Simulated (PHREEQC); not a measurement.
PHREEQC input (ion-association model, wateq4f.dat):

```
SOLUTION 1
  temp 20
  units mol/kgw
  pH 7 charge
  Cs 0.056
  Si 1.8e-05
END
```

Output (species under 1e-10 mol/kgw left out):

```
Initial solution 1.

-----------------------------Solution composition------------------------------

	Elements           Molality       Moles

	Cs                5.600e-02   5.600e-02
	Si                1.800e-05   1.800e-05

----------------------------Description of solution----------------------------

                                       pH  =  12.823      Charge balance
                                       pe  =   4.000
                        Activity of water  =   0.998
                 Ionic strength (mol/kgw)  =   5.601e-02
                       Mass of water (kg)  =   1.000e+00
                 Total alkalinity (eq/kg)  =   5.600e-02
                       Temperature (°C)  =  20.00
                  Electrical balance (eq)  =  -9.714e-17
 Percent error, 100*(Cat-|An|)/(Cat+|An|)  =  -0.00
                               Iterations  =  11
                                  Total H  = 1.110685e+02
                                  Total O  = 5.556226e+01

----------------------------Distribution of species----------------------------

                                               Log       Log       Log    mole V
   Species          Molality    Activity  Molality  Activity     Gamma  cm³/mol

   OH-             5.598e-02   4.507e-02    -1.252    -1.346    -0.094     (0)
   H2O             5.551e+01   9.981e-01     1.744    -0.001     0.000     18.05
Cs            5.600e-02
   Cs+             5.600e-02   4.570e-02    -1.252    -1.340    -0.088     (0)
Si            1.800e-05
   H3SiO4-         1.146e-05   9.284e-06    -4.941    -5.032    -0.091     (0)
   H2SiO4-2        6.532e-06   3.003e-06    -5.185    -5.522    -0.337     (0)
   H4SiO4          1.119e-08   1.133e-08    -7.951    -7.946     0.006     (0)

------------------------------Saturation indices-------------------------------

  Phase               SI** log IAP   log K(293 K,   1 atm)

  Chalcedony       -4.33     -7.94   -3.61  SiO2
  Cristobalite     -4.29     -7.94   -3.66  SiO2
  H2(g)           -33.65    -36.77   -3.13  H2
  H2O(g)           -1.64     -0.00    1.64  H2O
  O2(g)           -17.62    -20.48   -2.85  O2
  Quartz           -3.89     -7.94   -4.06  SiO2
  Silicagel        -4.87     -7.94   -3.07  SiO2
  SiO2(a)          -5.19     -7.94   -2.75  SiO2

**For a gas, SI = log10(fugacity). Fugacity = pressure * phi / 1 atm.
  For ideal gases, phi = 1.
```

Precipitation was switched off in this run. Rows of some solids may be left out of the saturation table. The pe isn't typed and stays at its default of 4, so the indices of metals, sulfur and redox gases mean little.
